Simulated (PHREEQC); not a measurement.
A solution holds 0.039 mol/kgw CuSO4, at 25 °C. Closed to the air; pH follows from the charge balance.

The numbers come from PHREEQC with the ion-association model, wateq4f.dat.

### Question
Give the saturation index SI = log(IAP/K) of Brochantite (Cu4(OH)6SO4), Antlerite (Cu3(OH)4SO4), Cu(OH)2 (Cu(OH)2), Tenorite (CuO), Chalcanthite (CuSO4:5H2O), before anything precipitates. Which could form?

### Answer
Brochantite +2.48; Antlerite +2.23; Cu(OH)2 -1.34; Tenorite -0.32; Chalcanthite -1.45. Supersaturated: Brochantite, Antlerite. (pH 4.67.)

A positive SI says that a solid can form, not how fast.
